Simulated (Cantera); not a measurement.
Charge: 1 mol AlN, 1.1 mol F2, 11 mol N2, at 1150 °C.

Cantera equilibrium calculation (NASA polynomials, part measured and part estimated; ideal gas, pure solids and liquids). Candidate condensed phases: Al, AlF3, AlN; 14 gas species. Equilibrium is a limit: real reactors are often held back by kinetics, nucleation or transport.

Task: What share of the Al ends up in condensed phases as a function of P (Pa), at 1, 3.60, 13, 46, 170, 600, 2200, 7700, 28000, 100000?

Result: 
```csv
P (Pa),Al condensed (%),as
1,0.0,-
3.60,0.0,-
13,0.0,-
46,0.0,-
170,7.0,AlN(s)
600,20.2,AlN(s)
2200,24.5,AlN(s)
7700,25.8,AlN(s)
28000,26.3,AlN(s)
100000,26.5,AlN(s)
```
